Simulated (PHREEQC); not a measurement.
PHREEQC input (ion-association model, phreeqc.dat):

```
SOLUTION 1
  temp 10
  units mg/L
  pH 2.47
  pe 9.1
  Na 1920
  K 251
  Ca 162
  Mg 240
  Cl 1130 charge
  S(6) 4280 as SO4
  Sr 263
  Mn(2) 570
  Cu(2) 1.01
  Zn 7.5
  N(5) 0.971 as NO3
END
```

Output:

```
Initial solution 1.

-----------------------------Solution composition------------------------------

	Elements           Molality       Moles

	Ca                4.078e-03   4.078e-03
	Cl                6.337e-02   6.337e-02  Charge balance
	Cu(2)             1.604e-05   1.604e-05
	K                 6.476e-03   6.476e-03
	Mg                9.960e-03   9.960e-03
	Mn(2)             1.047e-02   1.047e-02
	N(5)              1.580e-05   1.580e-05
	Na                8.426e-02   8.426e-02
	S(6)              4.495e-02   4.495e-02
	Sr                3.028e-03   3.028e-03
	Zn                1.158e-04   1.158e-04

----------------------------Description of solution----------------------------

                                       pH  =   2.470
                                       pe  =   9.100
    Specific Conductance (µS/cm,  10°C)  = 8956
                        Density (g/cm³)  =   1.00833
                               Volume (L)  =   1.00167
                        Activity of water  =   0.996
                 Ionic strength (mol/kgw)  =   1.769e-01
                       Mass of water (kg)  =   1.000e+00
                 Total alkalinity (eq/kg)  =  -7.218e-03
                       Temperature (°C)  =  10.00
                  Electrical balance (eq)  =  -7.934e-13
 Percent error, 100*(Cat-|An|)/(Cat+|An|)  =  -0.00
                               Iterations  =   8
                                  Total H  = 1.110197e+02
                                  Total O  = 5.568607e+01

----------------------------Distribution of species----------------------------

                                               Log       Log       Log    mole V
   Species          Molality    Activity  Molality  Activity     Gamma  cm³/mol

   H+              4.204e-03   3.388e-03    -2.376    -2.470    -0.094      0.00
   OH-             1.198e-12   8.649e-13   -11.922   -12.063    -0.141     -4.50
   H2O             5.551e+01   9.963e-01     1.744    -0.002     0.000     18.02
Ca            4.078e-03
   Ca+2            2.732e-03   9.308e-04    -2.563    -3.031    -0.468    -17.68
   CaSO4           1.312e-03   1.367e-03    -2.882    -2.864     0.018      6.79
   CaHSO4+         3.335e-05   2.524e-05    -4.477    -4.598    -0.121     (0)
   CaOH+           6.001e-14   4.542e-14   -13.222   -13.343    -0.121     (0)
Cl            6.337e-02
   Cl-             6.274e-02   4.579e-02    -1.202    -1.339    -0.137     17.69
   MnCl+           6.035e-04   4.534e-04    -3.219    -3.343    -0.124     -7.95
   MnCl2           8.701e-06   9.063e-06    -5.060    -5.043     0.018    109.25
   ZnCl+           1.739e-06   1.274e-06    -5.760    -5.895    -0.135    -32.94
   CuCl+           2.711e-07   1.986e-07    -6.567    -6.702    -0.135      5.94
   MnCl3-          1.522e-07   1.143e-07    -6.818    -6.942    -0.124     44.52
   ZnCl2           5.504e-08   5.733e-08    -7.259    -7.242     0.018    139.27
   CuCl2           3.952e-09   4.116e-09    -8.403    -8.386     0.018      8.95
   ZnCl3-          3.658e-09   2.679e-09    -8.437    -8.572    -0.135     14.01
   ZnCl4-2         1.703e-10   5.425e-11    -9.769   -10.266    -0.497    144.13
   ZnOHCl          8.878e-12   9.248e-12   -11.052   -11.034     0.018     (0)
   CuCl3-          6.902e-13   5.055e-13   -12.161   -12.296    -0.135     (0)
   CuCl4-2         2.527e-16   8.048e-17   -15.597   -16.094    -0.497     (0)
Cu(2)         1.604e-05
   Cu+2            1.006e-05   3.491e-06    -4.998    -5.457    -0.459    -25.85
   CuSO4           5.704e-06   5.941e-06    -5.244    -5.226     0.018     10.72
   CuCl+           2.711e-07   1.986e-07    -6.567    -6.702    -0.135      5.94
   CuCl2           3.952e-09   4.116e-09    -8.403    -8.386     0.018      8.95
   CuOH+           1.401e-11   1.027e-11   -10.853   -10.989    -0.135     (0)
   CuCl3-          6.902e-13   5.055e-13   -12.161   -12.296    -0.135     (0)
   Cu(OH)2         6.054e-15   6.306e-15   -14.218   -14.200     0.018     (0)
   CuCl4-2         2.527e-16   8.048e-17   -15.597   -16.094    -0.497     (0)
   Cu2(OH)2+2      2.929e-17   9.610e-18   -16.533   -17.017    -0.484     (0)
   Cu(OH)3-        1.476e-25   1.117e-25   -24.831   -24.952    -0.121     (0)
   Cu(OH)4-2       1.997e-35   6.554e-36   -34.700   -35.183    -0.484     (0)
H(0)          1.152e-26
   H2              5.762e-27   6.002e-27   -26.239   -26.222     0.018     28.63
K             6.476e-03
   K+              6.183e-03   4.491e-03    -2.209    -2.348    -0.139      8.70
   KSO4-           2.937e-04   2.227e-04    -3.532    -3.652    -0.120     33.85
Mg            9.960e-03
   Mg+2            6.625e-03   2.394e-03    -2.179    -2.621    -0.442    -20.48
   MgSO4           3.335e-03   3.473e-03    -2.477    -2.459     0.018      5.12
   MgOH+           7.922e-13   6.139e-13   -12.101   -12.212    -0.111     (0)
Mn(2)         1.047e-02
   Mn+2            7.001e-03   2.431e-03    -2.155    -2.614    -0.459    -18.15
   MnSO4           2.854e-03   2.973e-03    -2.545    -2.527     0.018     30.96
   MnCl+           6.035e-04   4.534e-04    -3.219    -3.343    -0.124     -7.95
   MnCl2           8.701e-06   9.063e-06    -5.060    -5.043     0.018    109.25
   MnCl3-          1.522e-07   1.143e-07    -6.818    -6.942    -0.124     44.52
   MnOH+           6.748e-12   5.069e-12   -11.171   -11.295    -0.124     (0)
   Mn(NO3)2        1.213e-12   1.264e-12   -11.916   -11.898     0.018     46.00
   Mn(OH)3-        1.303e-30   9.792e-31   -29.885   -30.009    -0.124     (0)
N(5)          1.580e-05
   NO3-            1.580e-05   1.123e-05    -4.801    -4.950    -0.148     28.02
   Mn(NO3)2        1.213e-12   1.264e-12   -11.916   -11.898     0.018     46.00
Na            8.426e-02
   Na+             8.085e-02   6.136e-02    -1.092    -1.212    -0.120     -1.91
   NaSO4-          3.412e-03   2.586e-03    -2.467    -2.587    -0.120     17.32
   NaOH            5.096e-24   5.307e-24   -23.293   -23.275     0.018     (0)
O(0)          0.000e+00
   O2              0.000e+00   0.000e+00   -45.055   -45.037     0.018     28.95
S(6)          4.495e-02
   SO4-2           2.966e-02   9.296e-03    -1.528    -2.032    -0.504     13.02
   NaSO4-          3.412e-03   2.586e-03    -2.467    -2.587    -0.120     17.32
   MgSO4           3.335e-03   3.473e-03    -2.477    -2.459     0.018      5.12
   HSO4-           2.980e-03   2.255e-03    -2.526    -2.647    -0.121     39.21
   MnSO4           2.854e-03   2.973e-03    -2.545    -2.527     0.018     30.96
   CaSO4           1.312e-03   1.367e-03    -2.882    -2.864     0.018      6.79
   SrSO4           1.003e-03   1.045e-03    -2.999    -2.981     0.018     23.52
   KSO4-           2.937e-04   2.227e-04    -3.532    -3.652    -0.120     33.85
   ZnSO4           3.843e-05   4.003e-05    -4.415    -4.398     0.018     24.76
   CaHSO4+         3.335e-05   2.524e-05    -4.477    -4.598    -0.121     (0)
   Zn(SO4)2-2      1.041e-05   3.415e-06    -4.983    -5.467    -0.484    -25.95
   CuSO4           5.704e-06   5.941e-06    -5.244    -5.226     0.018     10.72
Sr            3.028e-03
   Sr+2            2.026e-03   6.940e-04    -2.693    -3.159    -0.465    -16.73
   SrSO4           1.003e-03   1.045e-03    -2.999    -2.981     0.018     23.52
   SrOH+           1.393e-14   1.047e-14   -13.856   -13.980    -0.124     (0)
Zn            1.158e-04
   Zn+2            6.512e-05   2.074e-05    -4.186    -4.683    -0.497    -23.50
   ZnSO4           3.843e-05   4.003e-05    -4.415    -4.398     0.018     24.76
   Zn(SO4)2-2      1.041e-05   3.415e-06    -4.983    -5.467    -0.484    -25.95
   ZnCl+           1.739e-06   1.274e-06    -5.760    -5.895    -0.135    -32.94
   ZnCl2           5.504e-08   5.733e-08    -7.259    -7.242     0.018    139.27
   ZnCl3-          3.658e-09   2.679e-09    -8.437    -8.572    -0.135     14.01
   ZnCl4-2         1.703e-10   5.425e-11    -9.769   -10.266    -0.497    144.13
   ZnOHCl          8.878e-12   9.248e-12   -11.052   -11.034     0.018     (0)
   ZnOH+           2.666e-12   2.018e-12   -11.574   -11.695    -0.121     (0)
   Zn(OH)2         2.167e-17   2.258e-17   -16.664   -16.646     0.018     (0)
   Zn(OH)3-        2.773e-26   2.099e-26   -25.557   -25.678    -0.121     (0)
   Zn(OH)4-2       2.981e-36   9.782e-37   -35.526   -36.010    -0.484     (0)

------------------------------Saturation indices-------------------------------

  Phase               SI** log IAP   log K(283 K,   1 atm)

  Celestite         1.39     -5.19   -6.58  SrSO4
  Gypsum           -0.47     -5.07   -4.59  CaSO4:2H2O
  H2(g)           -23.17    -26.22   -3.05  H2
  H2O(g)           -1.91     -0.00    1.91  H2O
  Halite           -4.11     -2.55    1.56  NaCl
  Hausmannite     -34.83     30.11   64.94  Mn3O4
  Manganite       -11.45     13.89   25.34  MnOOH
  O2(g)           -42.27    -45.04   -2.77  O2
  Pyrochroite     -12.88      2.32   15.20  Mn(OH)2
  Pyrolusite      -18.45     25.46   43.91  MnO2:H2O
  Sylvite          -4.51     -3.69    0.82  KCl
  Zn(OH)2(e)      -11.25      0.25   11.50  Zn(OH)2

**For a gas, SI = log10(fugacity). Fugacity = pressure * phi / 1 atm.
  For ideal gases, phi = 1.
```

This is a speciation only: nothing precipitates in the calculation. The solution is supersaturated, for example in Celestite, so a real one may precipitate; this is no full list. At this temperature some constants are extrapolated from 25 °C, and those without enthalpy data are left unchanged. Rows of some solids may be left out of the saturation table. Solids whose constants lack an enthalpy keep their 25 °C log K in the table.
